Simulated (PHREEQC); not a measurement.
Copper plating or etch bath: an equilibrium model

Make-up at 54 °C: 0.16 mmol/kgw Cu(NO3)2, 0.1 mmol/kgw H2SO4 and 0.011 mmol/kgw Na2SO4. Closed to the air; pH follows from the charge balance.

Computed with PHREEQC (ion-association model, wateq4f.dat).

Task: Give the saturation index SI = log(IAP/K) of Chalcanthite (CuSO4:5H2O), Cu(OH)2 (Cu(OH)2), Tenorite (CuO), before anything precipitates. Which could form?

Result: Chalcanthite -5.35; Cu(OH)2 -4.07; Tenorite -3.05. All of them are undersaturated. (pH 3.72.)

At this temperature some constants are extrapolated from 25 °C, and those without enthalpy data are left unchanged.

A positive SI says that a solid can form, not how fast.
